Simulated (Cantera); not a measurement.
A Cantera script and what it prints.

```python
import numpy as np
import cantera as ct

gas_names = """
    C CF CF2 CF3 CF4 C2 C2F2 C2F4 C3 C4 C5 F F2
""".split()
cond_names = """
    C(gr)
""".split()


def load(file, names, dense=False):
    # The tables refer to 1 bar. Condensed volumes are neglected.
    table = {s.name: s for s in ct.Species.list_from_file(file)}
    out = []
    for n in names:
        d = dict(table[n].input_data)
        d["thermo"] = dict(d["thermo"], **{"reference-pressure": 1e5})
        if dense:
            d["equation-of-state"] = {"model": "constant-volume", "density": "1e6 g/cm^3"}
        out.append(ct.Species.from_dict(d))
    return out


gas = ct.Solution(thermo="ideal-gas", species=load("nasa_gas.yaml", gas_names))
cond = {s.name: ct.Solution(thermo="fixed-stoichiometry", species=[s], name=s.name)
        for s in load("nasa_condensed.yaml", cond_names, dense=True)}
atoms = {
    'CF4': {'C': 1, 'F': 4},
}
top_T = {'C(gr)': 4500}  # K; cautious upper limits of use, not melting points


def equilibrate(T, P, feed):
    n = {}
    for name, mol in feed.items():
        for a, k in atoms[name].items():
            n[a] = n.get(a, 0.0) + k * mol
    gas.TPX = T, P, n
    mass = sum(n.values()) * gas.mean_molecular_weight
    gas.equilibrate("TP")
    valid = [c for c in cond.values() if c.min_temp <= T <= top_T.get(c.name, c.max_temp)]
    mix = ct.Mixture([(gas, mass / gas.mean_molecular_weight)] + [(c, 0.0) for c in valid])
    mix.T, mix.P = T, P
    mix.equilibrate("TP", solver="vcs", rtol=1e-11, max_steps=5000)
    return mix


results = []
feed = {'CF4': 1}  # mol
P = 760  # Pa
for T in [673, 773, 873, 973, 1073, 1173, 1273, 1373, 1473, 1573, 1673, 1773, 1873]:
    mix = equilibrate(T, P, feed)
    results.append((T, P, feed, dict(zip(mix.species_names, mix.species_moles))))

top = {s: max(r[3][s] / sum(r[3][g] for g in gas_names) for r in results) for s in gas_names}
cols = sorted((s for s in top if top[s] > 1e-06), key=lambda s: -top[s])[:8]
seen = [c for c in cond_names if any(r[3].get(c, 0) > 1e-12 for r in results)]
print("log10 of partial pressures in bar; condensed amounts in mol")
print(f"{'T/K':>10s}" + "".join(f"{s[:9]:>10s}" for s in cols + seen))
for T, P, feed, n in results:
    ng = sum(n[g] for g in gas_names)
    print(f"{T:10.4g}" + "".join(f"{np.log10(max(n[s] / ng * P / 1e5, 1e-99)):10.3f}" for s in cols)
          + "".join(f"{n.get(c, 0):10.4g}" for c in seen))
```

Output:

```
log10 of partial pressures in bar; condensed amounts in mol
       T/K       CF4         F       CF2       CF3        CF
       673    -2.119   -18.086   -20.844   -17.529   -35.873
       773    -2.119   -15.075   -17.683   -15.074   -30.501
       873    -2.119   -12.962   -14.832   -12.973   -25.735
       973    -2.119   -11.272   -12.589   -11.316   -21.978
      1073    -2.119    -9.875   -10.808    -9.990   -18.987
      1173    -2.119    -8.690    -9.384    -8.916   -16.583
      1273    -2.119    -7.672    -8.223    -8.031   -14.616
      1373    -2.119    -6.790    -7.258    -7.288   -12.973
      1473    -2.119    -6.021    -6.438    -6.653   -11.574
      1573    -2.120    -5.347    -5.731    -6.104   -10.364
      1673    -2.121    -4.751    -5.114    -5.623    -9.307
      1773    -2.125    -4.222    -4.571    -5.200    -8.372
      1873    -2.135    -3.751    -4.091    -4.828    -7.540
```

Cantera equilibrium calculation (NASA polynomials, part measured and part estimated; ideal gas, pure solids and liquids). Condensed phases not in the tables: fluorocarbon polymer. Gases not in the tables: C2F6 and larger saturated fluorocarbons.
